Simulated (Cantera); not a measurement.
An adiabatic, constant-volume homogeneous reactor starts with C2H4 : O2 : N2 = 1 : 4.35 : 16.3 (molar parts), equivalence ratio 0.69, at 1025 K and 12.0 bar. Integrator tolerance rtol = 1e-08.

Cantera simulation using GRI-Mech 3.0 (53 species, 325 reactions); the numbers are that mechanism's predictions, not measurements. GRI-Mech 3.0 was tuned for natural gas; its chemistry of ethylene as a main component is partial and can be far from experiment. The pressure lies above the range GRI-Mech 3.0 was tuned for (to about 10 atm).

Task: What does this change do: constant pressure in place of constant volume?

Result: 
```tsv
quantity	before	after
time of steepest temperature rise	44.7 ms	44.8 ms
temperature at 0.100 s	2792 K	2505 K
equilibrium temperature	2792 K	2505 K
x(C2H4) at 0.100 s	<1e-12 (gas-phase equilibrium <1e-12)	<1e-12 (gas-phase equilibrium <1e-12)
x(O2) at 0.100 s	0.0547 (gas-phase equilibrium 0.0547)	0.0567 (gas-phase equilibrium 0.0567)
x(H2O) at 0.100 s	0.0854 (gas-phase equilibrium 0.0854)	0.0885 (gas-phase equilibrium 0.0885)
x(HO2) at 0.100 s	2.28e-5 (gas-phase equilibrium 2.28e-5)	9.50e-6 (gas-phase equilibrium 9.50e-6)
x(CH4) at 0.100 s	<1e-12 (gas-phase equilibrium <1e-12)	<1e-12 (gas-phase equilibrium <1e-12)
```

Task: What does this change do: initial temperature 1025 to 1798 K?

Result: 
| quantity | before | after |
|---|---|---|
| time of steepest temperature rise | 44.7 ms | 1.38 µs |
| temperature at 0.100 s | 2792 K | 3135 K |
| equilibrium temperature | 2792 K | 3135 K |
| x(C2H4) at 0.100 s | <1e-12 (gas-phase equilibrium <1e-12) | <1e-12 (gas-phase equilibrium <1e-12) |
| x(O2) at 0.100 s | 0.0547 (gas-phase equilibrium 0.0547) | 0.0552 (gas-phase equilibrium 0.0552) |
| x(H2O) at 0.100 s | 0.0854 (gas-phase equilibrium 0.0854) | 0.0732 (gas-phase equilibrium 0.0732) |
| x(HO2) at 0.100 s | 2.28e-5 (gas-phase equilibrium 2.28e-5) | 3.62e-5 (gas-phase equilibrium 3.62e-5) |
| x(CH4) at 0.100 s | <1e-12 (gas-phase equilibrium <1e-12) | <1e-12 (gas-phase equilibrium <1e-12) |
Above 3000 K some thermodynamic fits are extrapolated.
